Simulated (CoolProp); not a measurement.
The fluid at 266.4 K and 0.0692 MPa is compressed adiabatically to 0.127 MPa with isentropic efficiency 0.85. The same conditions are run with several fluids, on thermodynamics alone (safety and materials aside).

Model: reference Helmholtz-energy equation of state of each fluid (CF3OCH3 (HFE-143m): Akasaka 2012; C2F6 (R116): Lemmon 2006; carbonyl sulfide: Lemmon 2006; C3F8 (R218): Lemmon 2006; hydrogen sulfide: Lemmon 2006), in CoolProp.

Task: Rank CF3OCH3 (HFE-143m), C2F6 (R116), carbonyl sulfide, C3F8 (R218), hydrogen sulfide by work (kJ/kg), highest first.

Result: hydrogen sulfide (49.7), carbonyl sulfide (27.7), CF3OCH3 (HFE-143m) (15.8), C2F6 (R116) (11.6), C3F8 (R218) (8.34)

```
fluid               final temperature (K)  final density (kg/m³)
------------------  ---------------------  ---------------------
CF3OCH3 (HFE-143m)                  285.8                   5.55
C2F6 (R116)                         282.7                   7.58
carbonyl sulfide                    307.8                   3.02
C3F8 (R218)                         278.4                   10.7
hydrogen sulfide                    316.5                   1.66
```
